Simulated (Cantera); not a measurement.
What does this Cantera script print?

```python
import numpy as np
import cantera as ct

gas_names = """
    F FO FO2 F2 F2O FS2F,fluorodisu N NF NF2 NF3 NO NO2 NO3 N2 N2O O O2 O3 S SF SF2 SF3 SF4 SF5 SF6 SN
    SO SOF2 SO2 SO2F2 SO3 S2 S2F2,thiothiony S2O S8
""".split()
cond_names = """
    S(cr1) S(cr2) S(L)
""".split()


# ... load() reads the species with a 1 bar reference pressure and builds the phases ...
atoms = {
    'SF6': {'S': 1, 'F': 6},
    'O2': {'O': 2},
    'N2': {'N': 2},
    'SO2': {'S': 1, 'O': 2},
}
top_T = {}  # K; cautious upper limits of use, not melting points


# ... equilibrate(T, P, feed) seeds the gas with the atoms and calls Mixture.equilibrate('TP', solver="vcs", rtol=1e-11, max_steps=5000) ...
results = []
T = 2323  # K
P = 130  # Pa
for m in [0.12, 0.23, 0.34, 0.45, 0.56, 0.67, 0.78]:
    feed = {'SF6': 1, 'O2': m, 'N2': 0.86, 'SO2': 0.022}  # mol
    mix = equilibrate(T, P, feed)
    results.append((T, P, feed, dict(zip(mix.species_names, mix.species_moles))))
    x = sorted(zip(gas.X, gas.species_names), reverse=True)
    print(f"T = {T:g} K  P = {P:g} Pa  n(O2) = {m:g} mol  gas = {mix.phase_moles(0):.4g} mol")
    print("   x: " + "  ".join(f"{s} {v:.3e}" for v, s in x if v > 1e-05))
    print("   condensed (mol): " + ("  ".join(f"{mix.phase(i).name} {mix.phase_moles(i):.4g}"
          for i in range(1, mix.n_phases) if mix.phase_moles(i) > 1e-12) or "none"))
```

It prints:

```
T = 2323 K  P = 130 Pa  n(O2) = 0.12 mol  gas = 7.727 mol
   x: F 7.696e-01  N2 1.113e-01  S 6.512e-02  SO 2.867e-02  S2 1.422e-02  SF 6.138e-03  SO2 3.465e-03  O 9.726e-04  SF2 3.709e-04  NO 8.342e-05  O2 3.825e-05  S2O 2.035e-05
   condensed (mol): none
T = 2323 K  P = 130 Pa  n(O2) = 0.23 mol  gas = 7.778 mol
   x: F 7.657e-01  N2 1.105e-01  S 5.369e-02  SO 4.336e-02  S2 9.669e-03  SO2 9.609e-03  SF 5.035e-03  O 1.784e-03  SF2 3.027e-04  NO 1.525e-04  O2 1.287e-04  S2O 2.537e-05
   condensed (mol): none
T = 2323 K  P = 130 Pa  n(O2) = 0.34 mol  gas = 7.823 mol
   x: F 7.625e-01  N2 1.098e-01  SO 5.303e-02  S 4.296e-02  SO2 1.797e-02  S2 6.190e-03  SF 4.012e-03  O 2.727e-03  O2 3.007e-04  SF2 2.402e-04  NO 2.324e-04  S2O 2.483e-05
   condensed (mol): none
T = 2323 K  P = 130 Pa  n(O2) = 0.45 mol  gas = 7.863 mol
   x: F 7.596e-01  N2 1.092e-01  SO 5.820e-02  S 3.299e-02  SO2 2.819e-02  O 3.898e-03  S2 3.650e-03  SF 3.069e-03  O2 6.143e-04  NO 3.312e-04  SF2 1.830e-04  S2O 2.092e-05
   condensed (mol): none
T = 2323 K  P = 130 Pa  n(O2) = 0.56 mol  gas = 7.901 mol
   x: F 7.569e-01  N2 1.086e-01  SO 5.912e-02  SO2 3.994e-02  S 2.402e-02  O 5.438e-03  SF 2.226e-03  S2 1.935e-03  O2 1.196e-03  NO 4.609e-04  SF2 1.323e-04  S2O 1.547e-05
   condensed (mol): none
T = 2323 K  P = 130 Pa  n(O2) = 0.67 mol  gas = 7.942 mol
   x: F 7.538e-01  N2 1.080e-01  SO 5.615e-02  SO2 5.265e-02  S 1.643e-02  O 7.547e-03  O2 2.303e-03  SF 1.517e-03  S2 9.060e-04  NO 6.377e-04  SF2 8.979e-05  S2O 1.006e-05
   condensed (mol): none
T = 2323 K  P = 130 Pa  n(O2) = 0.78 mol  gas = 7.992 mol
   x: F 7.496e-01  N2 1.072e-01  SO2 6.515e-02  SO 5.027e-02  S 1.064e-02  O 1.043e-02  O2 4.401e-03  SF 9.773e-04  NO 8.782e-04  S2 3.800e-04  SF2 5.752e-05
   condensed (mol): none
```

Method: chemical equilibrium by Gibbs-energy minimisation in Cantera with the NASA 1993 tables (ideal gas, pure condensed phases).
